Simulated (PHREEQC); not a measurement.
Part of a PHREEQC output (Pitzer model, pitzer.dat) (species under 1e-09 mol/kgw left out):

```
Initial solution 1.

-----------------------------Solution composition------------------------------

	Elements           Molality       Moles

	C(4)              1.927e-01   1.927e-01
	Cl                3.400e-02   3.400e-02
	K                 5.400e-03   5.400e-03
	Mg                1.700e-02   1.700e-02
	Na                1.900e-01   1.900e-01

----------------------------Description of solution----------------------------

                                       pH  =   7.816      Charge balance
                                       pe  =   4.000
    Specific Conductance (µS/cm,  85°C)  = 44335
                        Density (g/cm³)  =   0.98082
                               Volume (L)  =   1.03778
                        Activity of water  =   0.993
                 Ionic strength (mol/kgw)  =   2.418e-01
                       Mass of water (kg)  =   1.000e+00
                 Total alkalinity (eq/kg)  =   1.954e-01
                       Total CO2 (mol/kg)  =   1.927e-01
                       Temperature (°C)  =  85.00
                  Electrical balance (eq)  =   1.544e-11
 Percent error, 100*(Cat-|An|)/(Cat+|An|)  =   0.00
                               Iterations  =  12
                         Gamma iterations  =   3
                      Osmotic coefficient  =   0.86528
                         Density of water  =   0.96861
                                  Total H  = 1.111946e+02
                                  Total O  = 5.608040e+01

----------------------------Distribution of species----------------------------

                                                    MacInnes  MacInnes
                                MacInnes       Log       Log       Log    mole V
   Species          Molality    Activity  Molality  Activity     Gamma  cm³/mol

   OH-             3.225e-05   2.082e-05    -4.492    -4.681    -0.190     -3.87
   H+              2.466e-08   1.527e-08    -7.608    -7.816    -0.208      0.00
   H2O             5.551e+01   9.932e-01     1.744    -0.003     0.000     18.60
C(4)          1.927e-01
   HCO3-           1.821e-01   1.208e-01    -0.740    -0.918    -0.178     26.41
   CO2             3.977e-03   4.128e-03    -2.400    -2.384     0.016     37.74
   CO3-2           3.833e-03   5.741e-04    -2.417    -3.241    -0.824     -2.71
   MgCO3           2.783e-03   2.783e-03    -2.555    -2.555     0.000    -17.08
Cl            3.400e-02
   Cl-             3.400e-02   2.315e-02    -1.469    -1.635    -0.167     17.84
K             5.400e-03
   K+              5.400e-03   3.604e-03    -2.268    -2.443    -0.176     10.49
Mg            1.700e-02
   Mg+2            1.419e-02   2.284e-03    -1.848    -2.641    -0.793    -22.80
   MgCO3           2.783e-03   2.783e-03    -2.555    -2.555     0.000    -17.08
   MgOH+           2.868e-05   1.804e-05    -4.542    -4.744    -0.201     (0)
Na            1.900e-01
   Na+             1.900e-01   1.290e-01    -0.721    -0.889    -0.168      0.70

------------------------------Saturation indices-------------------------------

  Phase               SI** log IAP   log K(358 K,   1 atm)

  Bischofite       -9.79     -5.93    3.86  MgCl2:6H2O
  Brucite          -1.72    -12.00  -10.28  Mg(OH)2
  Carnallite      -14.30    -10.01    4.29  KMgCl3:6H2O
  CO2(g)           -0.46     -2.38   -1.92  CO2
  H2O(g)           -0.25     -0.00    0.25  H2O
  Halite           -4.13     -2.52    1.61  NaCl
  Kalicinite       -3.56    -13.50   -9.94  KHCO3
  Magnesite         2.13     -5.88   -8.02  MgCO3
  MgCl2_2H2O      -16.32     -5.92   10.40  MgCl2:2H2O
  MgCl2_4H2O      -11.69     -5.92    5.77  MgCl2:4H2O
  Nahcolite        -1.20    -11.95  -10.74  NaHCO3
  Natron           -4.22     -5.05   -0.82  Na2CO3:10H2O
  Sylvite          -5.37     -4.08    1.29  KCl
  Trona            -5.59    -16.97  -11.38  Na3H(CO3)2:2H2O

**For a gas, SI = log10(fugacity). Fugacity = pressure * phi / 1 atm.
  For ideal gases, phi = 1.
```

Question: What share of the C does its main species hold, and what mean charge does dissolved C carry?

Answer: HCO3- holds 95 % of the C; over all its species the charge per C is -0.98.

Precipitation was switched off in this run. The solution is supersaturated, for example in Magnesite (slow to form), so a real one may precipitate; this is no full list. Complexes and solids missing from the database can't appear. Away from 25 °C the constants follow the database's enthalpies or fits; those with neither stay at their 25 °C values. Rows of some solids may be left out of the saturation table. The pe isn't typed and stays at its default of 4, so the indices of metals, sulfur and redox gases mean little. Solids whose constants lack an enthalpy keep their 25 °C log K in the table.
